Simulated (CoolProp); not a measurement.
The fluid at 298.15 K and 0.156 MPa is throttled through a valve to 0.0386 MPa with no heat exchange. The same conditions are run with several fluids, on thermodynamics alone (safety and materials aside).

The numbers come from the reference Helmholtz-energy equation of state of each fluid (CF3OCH3 (HFE-143m): Akasaka 2012; R404A: Lemmon 2003; R142b: Lemmon 2006; R152A: Outcalt 1996; sulfur dioxide: Gao 2016) in CoolProp. Blends and air are pseudo-pure fits.

```tsv
fluid	temperature change (K)	final density (kg/m³)
CF3OCH3 (HFE-143m)	___	1.59
R404A	___	1.54
R142b	-3.2	1.60
R152A	___	___
sulfur dioxide	___	___
```

**Question.** Some entries are withheld; supply them.

**Answer.** 
- CF3OCH3 (HFE-143m), temperature change (K): -2.9
- R404A, temperature change (K): -2.1
- R152A, temperature change (K): -3.4
- R152A, final density (kg/m³): 1.05
- sulfur dioxide, temperature change (K): -4.6
- sulfur dioxide, final density (kg/m³): 1.02
